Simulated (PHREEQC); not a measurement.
Spent oxide etchant: speciation

A solution holds 0.01 mol/kgw NH4HF2, 0.074 mol/kgw (NH4)2SiF6 and 0.00067 mol/kgw HCl, at 25 °C. It is in equilibrium with CO2 at log p = 0 (atm). Otherwise closed; pH follows from the charge balance.

Model: ion-association model, wateq4f.dat, run in PHREEQC.

Give the saturation index SI = log(IAP/K) of Chalcedony (SiO2), Quartz (SiO2), SiO2(a) (SiO2), before anything precipitates. Which could form?

Chalcedony -3.17; Quartz -2.74; SiO2(a) -4.01. All of them are undersaturated. (pH 3.05.)

Carbamate, which ammonia and carbonate form, is missing from the database. SiF6-2 is the database's only silicon fluoride.
